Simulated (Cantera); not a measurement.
An adiabatic, constant-pressure homogeneous reactor starts with CH₄ : O₂ : N₂ = 1 : 5.71 : 46.3 (molar parts), equivalence ratio 0.35, at 1775 K and 0.523 atm.

Cantera simulation using GRI-Mech 3.0 (53 species, 325 reactions); the numbers are that mechanism's predictions, not measurements.

One state of this run: T (K) = 2152; x CH₄ = <1e-12; x O₂ = 0.0663; x CH₂O = <1e-12; x NO = 0.00603; x H₂O₂ = 2.03e-8; x HCN = <1e-12. x: mole fraction; the columns are a selection and need not sum to one.

Question: Which value of t (s) does it belong to?
A) 1.23
B) 4.06e-6
C) 1.65e-5
D) 6.71e-5

Answer: A, 1.23
